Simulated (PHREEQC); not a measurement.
Acid mine or pickling water

A made-up water analysis in mmol/kgw, 64 °C, pH 2.07, pe 8.8:

```csv
constituent,mmol/kgw
Na,28.3
K,0.671
Ca,13.2
Mg,4.74
Cl,23.4
S(6),31.3
Cd,0.358
Mn(2),0.106
Zn,1.32
Fe(3),0.14
Ba,0.02
Cu(2),0.437
```

Valence states are taken as typed.

Model: ion-association model, phreeqc.dat, run in PHREEQC.

Precipitation was switched off in this run.

Problem. Estimate the ionic strength.

Solution. ionic strength 0.0872 mol/kgw.

Problem. In which forms is Mg present?

Solution. Mg+2 52 %, MgSO4 48 % of the Mg.

Saturation is exceeded, for instance for Barite, Hematite (slow to form); the values hold only as long as no solid forms. At this temperature some constants are extrapolated from 25 °C, and those without enthalpy data are left unchanged.
